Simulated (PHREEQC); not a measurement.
Part of a PHREEQC output (ion-association model, phreeqc.dat) (species under 1e-09 mol/kgw left out):

```
Initial solution 1.

-----------------------------Solution composition------------------------------

	Elements           Molality       Moles

	Cl                3.900e-03   3.900e-03
	Na                3.900e-03   3.900e-03
	S(6)              1.118e-01   1.118e-01
	Zn                1.100e-01   1.100e-01

----------------------------Description of solution----------------------------

                                       pH  =   2.915      Charge balance
                                       pe  =   4.000
    Specific Conductance (µS/cm,  30°C)  = 9487
                        Density (g/cm³)  =   1.01344
                               Volume (L)  =   1.00466
                        Activity of water  =   0.997
                 Ionic strength (mol/kgw)  =   2.255e-01
                       Mass of water (kg)  =   1.000e+00
                 Total alkalinity (eq/kg)  =  -3.600e-03
                       Temperature (°C)  =  30.00
                  Electrical balance (eq)  =  -9.847e-12
 Percent error, 100*(Cat-|An|)/(Cat+|An|)  =  -0.00
                               Iterations  =  16
                                  Total H  = 1.110160e+02
                                  Total O  = 5.595342e+01

----------------------------Distribution of species----------------------------

                                               Log       Log       Log    mole V
   Species          Molality    Activity  Molality  Activity     Gamma  cm³/mol

   H+              1.538e-03   1.217e-03    -2.813    -2.915    -0.101      0.00
   H2O             5.551e+01   9.972e-01     1.744    -0.001     0.000     18.09
Cl            3.900e-03
   Cl-             3.707e-03   2.612e-03    -2.431    -2.583    -0.152     18.61
   ZnCl+           1.924e-04   1.361e-04    -3.716    -3.866    -0.150     -9.92
   ZnCl2           3.604e-07   3.796e-07    -6.443    -6.421     0.023     92.92
   ZnCl3-          1.620e-09   1.146e-09    -8.791    -8.941    -0.150     16.10
   ZnOHCl          1.048e-09   1.104e-09    -8.980    -8.957     0.023     (0)
Na            3.900e-03
   Na+             3.680e-03   2.724e-03    -2.434    -2.565    -0.131     -0.67
   NaSO4-          2.203e-04   1.624e-04    -3.657    -3.789    -0.132     17.70
S(6)          1.118e-01
   SO4-2           4.163e-02   1.153e-02    -1.381    -1.938    -0.557     16.82
   ZnSO4           4.154e-02   4.375e-02    -1.382    -1.359     0.023     20.97
   Zn(SO4)2-2      1.318e-02   3.948e-03    -1.880    -2.404    -0.523     -6.06
   HSO4-           2.062e-03   1.526e-03    -2.686    -2.817    -0.131     40.99
   NaSO4-          2.203e-04   1.624e-04    -3.657    -3.789    -0.132     17.70
Zn            1.100e-01
   Zn+2            5.509e-02   1.558e-02    -1.259    -1.807    -0.548    -24.73
   ZnSO4           4.154e-02   4.375e-02    -1.382    -1.359     0.023     20.97
   Zn(SO4)2-2      1.318e-02   3.948e-03    -1.880    -2.404    -0.523     -6.06
   ZnCl+           1.924e-04   1.361e-04    -3.716    -3.866    -0.150     -9.92
   ZnCl2           3.604e-07   3.796e-07    -6.443    -6.421     0.023     92.92
   ZnOH+           2.747e-08   2.032e-08    -7.561    -7.692    -0.131     (0)
   ZnCl3-          1.620e-09   1.146e-09    -8.791    -8.941    -0.150     16.10
   ZnOHCl          1.048e-09   1.104e-09    -8.980    -8.957     0.023     (0)

------------------------------Saturation indices-------------------------------

  Phase               SI** log IAP   log K(303 K,   1 atm)

  H2(g)           -13.89    -17.00   -3.11  H2
  H2O(g)           -1.38     -0.00    1.38  H2O
  Halite           -6.72     -5.15    1.57  NaCl
  O2(g)           -53.87    -56.79   -2.93  O2
  Zn(OH)2(e)       -7.48      4.02   11.50  Zn(OH)2

**For a gas, SI = log10(fugacity). Fugacity = pressure * phi / 1 atm.
  For ideal gases, phi = 1.
```

### Question
What share of the Zn does its main species hold, and what mean charge does dissolved Zn carry?

### Answer
Zn+2 holds 50 % of the Zn; over all its species the charge per Zn is 0.76.

This is a speciation only: nothing precipitates in the calculation. Complexes and solids missing from the database can't appear. Rows of some solids may be left out of the saturation table. The pe isn't typed and stays at its default of 4, so the indices of metals, sulfur and redox gases mean little. The printed conductance leaves out ions that have no diffusion coefficient in the database.
